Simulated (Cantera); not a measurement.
What does this Cantera script print?

```python
import numpy as np
import cantera as ct

gas_names = """
    H2O H
""".split()
cond_names = """
    VO(s) VO(L) V2O3(s) V2O3(L)
""".split()


# ... load() reads the species with a 1 bar reference pressure and builds the phases ...
species = {s.name: s for s in load("nasa_gas.yaml", gas_names) + load("nasa_condensed.yaml", cond_names)}
# Each term lists the table entries of one substance; the one whose range holds T is used.
reactions = {
    'H2O(g) + 2 VO = 2 H(g) + V2O3':
        [(-1, ['H2O']), (-2, ['VO(s)', 'VO(L)']), (2, ['H']), (1, ['V2O3(s)', 'V2O3(L)'])],
}


def pick(names, T):
    return next(species[n] for n in names if species[n].thermo.min_temp <= T <= species[n].thermo.max_temp)


results = []
for label, terms in reactions.items():
    print(label)
    print("     T/K   dH/kJ  dS/(J/K)   dG/kJ   log10 K")
    for T in [300, 1173, 1248, 1323, 1398, 1473, 1548, 1623, 1698, 1773, 1848]:
        used = [(nu, pick(names, T)) for nu, names in terms]
        dH = sum(nu * s.thermo.h(T) for nu, s in used) / 1e6
        dS = sum(nu * s.thermo.s(T) for nu, s in used) / 1e3
        dG = dH - T * dS / 1e3
        logK = -dG * 1e6 / (ct.gas_constant * T * np.log(10))
        results.append((label, T, dH, dS, dG, logK, [s.name for _, s in used]))
        print(f"{T:8g} {dH:8.1f} {dS:8.1f} {dG:8.1f} {logK:8.2f}")
```

Result:

```
H2O(g) + 2 VO = 2 H(g) + V2O3
     T/K   dH/kJ  dS/(J/K)   dG/kJ   log10 K
     300    322.6     60.8    304.4   -53.00
    1173    341.6     92.0    233.7   -10.41
    1248    342.6     92.8    226.8    -9.49
    1323    343.6     93.6    219.8    -8.68
    1398    344.5     94.3    212.7    -7.95
    1473    345.3     94.8    205.6    -7.29
    1548    346.1     95.4    198.5    -6.70
    1623    346.8     95.8    191.3    -6.16
    1698    347.5     96.2    184.1    -5.66
    1773    348.2     96.6    176.9    -5.21
    1848    348.8     97.0    169.6    -4.79
```

Source: NASA polynomial tables (part measured, part estimated), evaluated in Cantera. VO: taken at fixed stoichiometry. Condensed species are held in their standard states even where they would react or evaporate.
